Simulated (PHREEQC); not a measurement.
PHREEQC input (ion-association model, phreeqc.dat):

```
SOLUTION 1
  temp 50
  units mol/kgw
  pH 7 charge
  S(6) 0.0053
  K 0.2106
  Br 0.2
END
```

Output (species under 1e-10 mol/kgw left out):

```
Initial solution 1.

-----------------------------Solution composition------------------------------

	Elements           Molality       Moles

	Br                2.000e-01   2.000e-01
	K                 2.106e-01   2.106e-01
	S(6)              5.300e-03   5.300e-03

----------------------------Description of solution----------------------------

                                       pH  =   6.639      Charge balance
                                       pe  =   4.000
    Specific Conductance (µS/cm,  50°C)  = 39090
                        Density (g/cm³)  =   1.00518
                               Volume (L)  =   1.01944
                        Activity of water  =   0.993
                 Ionic strength (mol/kgw)  =   2.121e-01
                       Mass of water (kg)  =   1.000e+00
                 Total alkalinity (eq/kg)  =   7.379e-19
                       Temperature (°C)  =  50.00
                  Electrical balance (eq)  =  -5.051e-12
 Percent error, 100*(Cat-|An|)/(Cat+|An|)  =  -0.00
                               Iterations  =   4
                                  Total H  = 1.110124e+02
                                  Total O  = 5.552742e+01

----------------------------Distribution of species----------------------------

                                               Log       Log       Log    mole V
   Species          Molality    Activity  Molality  Activity     Gamma  cm³/mol

   OH-             3.422e-07   2.366e-07    -6.466    -6.626    -0.160     -3.06
   H+              2.915e-07   2.297e-07    -6.535    -6.639    -0.103      0.00
   H2O             5.551e+01   9.930e-01     1.744    -0.003     0.000     18.23
Br            2.000e-01
   Br-             2.000e-01   1.356e-01    -0.699    -0.868    -0.169     25.58
K             2.106e-01
   K+              2.087e-01   1.454e-01    -0.681    -0.838    -0.157      9.97
   KSO4-           1.915e-03   1.404e-03    -2.718    -2.853    -0.135     34.84
S(6)          5.300e-03
   SO4-2           3.385e-03   9.194e-04    -2.470    -3.037    -0.566     18.11
   KSO4-           1.915e-03   1.404e-03    -2.718    -2.853    -0.135     34.84
   HSO4-           5.074e-08   3.722e-08    -7.295    -7.429    -0.135     41.75

------------------------------Saturation indices-------------------------------

  Phase               SI** log IAP   log K(323 K,   1 atm)

  H2(g)           -21.39    -24.53   -3.14  H2
  H2O(g)           -0.92     -0.00    0.92  H2O
  O2(g)           -32.86    -35.89   -3.03  O2

**For a gas, SI = log10(fugacity). Fugacity = pressure * phi / 1 atm.
  For ideal gases, phi = 1.
```

Precipitation was switched off in this run. Complexes and solids missing from the database can't appear. Constants without temperature data keep their 25 °C values here. Rows of some solids may be left out of the saturation table. The pe isn't typed and stays at its default of 4, so the indices of metals, sulfur and redox gases mean little. Solids whose constants lack an enthalpy keep their 25 °C log K in the table.
